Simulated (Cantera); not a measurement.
A closed system holds: 1 mol SiCl4, 0.6 mol O3, 120 mol N2.

Cantera equilibrium calculation (NASA polynomials, part measured and part estimated; ideal gas, pure solids and liquids). Candidate condensed phases: Si, SiO2, Si2N2O, Si3N4; 23 gas species. The tables' values for SiCl3 are old estimates. The tables hold silica as quartz up to 1696 K and as liquid above; real silica turns to tridymite and cristobalite and melts near 1996 K. Kinetics and transport are ignored.

Stable condensed phases, one row left out:

```
T in °C \ P in Pa
              5     15     45    140    410   1200   3700  11000  33000 100000
   1677       A      A      A      B      B      B      B      B      B      B
   1577       A      B      B      B      B      B      B      B      B      B
   1377       B      B      B      B      B      B      B      B      B      B
   1277       B      B      B      B      B      B      B      B      B      B
   1177       B      B      B      B      B      B      B      B      B      B
   1077       B      B      B      B      B      B      B      B      B      B
    977       B      B      B      B      B      B      B      B      B      B
    877       B      B      B      B      B      B      B      B      B      B
    777       B      B      B      B      B      B      B      B      B      B
    677       B      B      B      B      B      B      B      B      B      B
    577       B      B      B      B      B      B      B      B      B      B
```

A: gas only; B: SiO2.

Task: Give the row for 1477 °C.

Result: 5: SiO2; 15: SiO2; 45: SiO2; 140: SiO2; 410: SiO2; 1200: SiO2; 3700: SiO2; 11000: SiO2; 33000: SiO2; 100000: SiO2.
